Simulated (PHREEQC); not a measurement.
NaF is added in steps, without added water, to 1 kg of water holding 29 mmol/kgw Cu(NO3)2, 0.36 mmol/kgw H2SO4 and 0.13 mmol/kgw Na2SO4, at 25 °C. Oxygen alone is held at its pressure in air (log pO2 = -0.68). No CO2 enters from the air. Only these solids could form: Tenorite, Brochantite, Antlerite, Cu2(OH)3NO3, Mirabilite, Chalcanthite, CuF2:2H2O.

Base run: PHREEQC, ion-association model, wateq4f.dat. Each further column changes one thing. The table gives pH.

| NaF added (mol) | base | diluted 100-fold with water | Na2SO4 from 0.00013 to 6.5e-05 mol/kgw | Cu(NO3)2 left out | no solid may form |
|---|---|---|---|---|---|
| 0 | 3.23 | [?] | 3.23 | 3.18 | 3.23 |
| 0.0087 | 4.09 | [?] | 4.09 | 4.23 | 4.09 |
| 0.0174 | 4.38 | [?] | 4.38 | 4.53 | 4.38 |
| 0.03045 | 4.57 | 5.79 | 4.58 | 4.77 | 4.62 |
| 0.03915 | 4.59 | 5.82 | 4.60 | 4.88 | [?] |
| 0.04785 | 4.62 | 5.85 | 4.63 | 4.97 | [?] |
| 0.05655 | 4.64 | 5.87 | 4.65 | 5.05 | 4.88 |
| 0.0696 | 4.67 | [?] | 4.68 | 5.14 | 4.97 |
| 0.0783 | 4.69 | 5.92 | 4.70 | 5.20 | 5.02 |
| 0.087 | 4.71 | 5.94 | 4.72 | 5.25 | [?] |

Task: What belongs in the gaps?

Result: 
- 0, diluted 100-fold with water: 5.12
- 0.0087, diluted 100-fold with water: 5.69
- 0.0174, diluted 100-fold with water: 5.74
- 0.03915, no solid may form: 4.73
- 0.04785, no solid may form: 4.81
- 0.0696, diluted 100-fold with water: 5.90
- 0.087, no solid may form: 5.06

 In at least one series the solution becomes supersaturated in solids that the run did not let form, among them Tenorite, Brochantite, Antlerite, Cu2(OH)3NO3. Solids allowed in the column 'Cu(NO3)2 left out': Mirabilite.
